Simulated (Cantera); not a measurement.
# Stirred combustor or abatement burner

A perfectly stirred reactor is fed with C2H6 : O2 : N2 = 1 : 4.32 : 16.2 (molar parts), equivalence ratio 0.81, at 4.93 atm; it is adiabatic with a 323 K inlet, and is followed from long to short residence time, starting on the burning branch (τ in s: 0.42, 0.14, 0.048, 0.016, 0.0055, 0.0018, 0.00063, 0.00021, 7.2e-05, 2.4e-05, 8.2e-06).

Detailed kinetics in Cantera: GRI-Mech 3.0 (53 species, 325 reactions).

```tsv
τ (s)	T (K)	x C2H6	x O2	x CH4	x HCN	x H2O
0.42	2080	4.01e-8	0.0364	5.09e-8	3.31e-8	0.135
0.14	2081	1.17e-7	0.0368	1.40e-7	4.93e-8	0.135
0.048	2080	3.27e-7	0.0370	3.35e-7	6.48e-8	0.135
0.016	2075	8.93e-7	0.0373	6.68e-7	8.30e-8	0.135
0.0055	2065	2.23e-6	0.0377	1.06e-6	1.08e-7	0.134
0.0018	2045	5.49e-6	0.0385	1.68e-6	1.48e-7	0.133
0.00063	2012	1.26e-5	0.0400	3.13e-6	2.12e-7	0.132
0.00021	1958	3.12e-5	0.0428	8.57e-6	3.52e-7	0.129
7.2e-5	1871	8.91e-5	0.0483	3.56e-5	6.41e-7	0.126
2.4e-5	323	0.0465	0.201	<1e-12	<1e-12	<1e-12
8.2e-6	323	0.0465	0.201	<1e-12	<1e-12	<1e-12
```
x: mole fraction; the columns are a selection and need not sum to one.
